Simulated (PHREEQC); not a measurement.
Predominance of Mn at 25 °C: total Mn 1e-05 mol/kgw, in an inert sodium salt; pH is set by adding NaOH or an inert acid, and the ionic strength runs from 0.010 to 0.15 mol/kgw over the map. No CO2 enters from the air. The second axis is pe, inside the stability field of water, with full redox equilibrium. The run lets Pyrochroite, Pyrolusite, Manganite, Hausmannite, Bixbyite precipitate or redissolve, and no other solid.  Each point names the form that holds most of the Mn.

The numbers come from PHREEQC with the ion-association model, wateq4f.dat.

### Question
Which form predominates at each of these points? (1) pH 2, pe 16 (Eh 0.95 V); (2) pH 12, pe -1 (Eh -0.06 V); (3) pH 8, pe 10 (Eh 0.59 V); (4) pH 13, pe -10 (Eh -0.59 V); (5) pH 1, pe 12 (Eh 0.71 V).

### Answer
(1) Mn+2; (2) Hausmannite (solid); (3) Pyrolusite (solid); (4) Pyrochroite (solid); (5) Mn+2.

Phases and species missing from the database can't appear, and slow reactions may keep a real system off this map.
